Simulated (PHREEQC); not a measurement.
Consider water at 63 °C with 18 mmol/kgw HF, 20 mmol/kgw H2SiF6 and 0.07 mmol/kgw H3PO4. Closed to the air; pH follows from the charge balance.

The numbers come from PHREEQC with the ion-association model, wateq4f.dat.

Problem. Give the saturation index SI = log(IAP/K) of Chalcedony (SiO2), SiO2(a) (SiO2), Quartz (SiO2), before anything precipitates. Which could form?

Solution. Chalcedony +0.10; SiO2(a) -0.62; Quartz +0.42. Supersaturated: Chalcedony, Quartz. (pH 1.49.)

H3PO4, which wateq4f.dat lacks, is added to it with the constant of phreeqc.dat. Away from 25 °C the constants follow the database's enthalpies or fits; those with neither stay at their 25 °C values. SiF6-2 is the database's only silicon fluoride.

A positive SI says that a solid can form, not how fast.
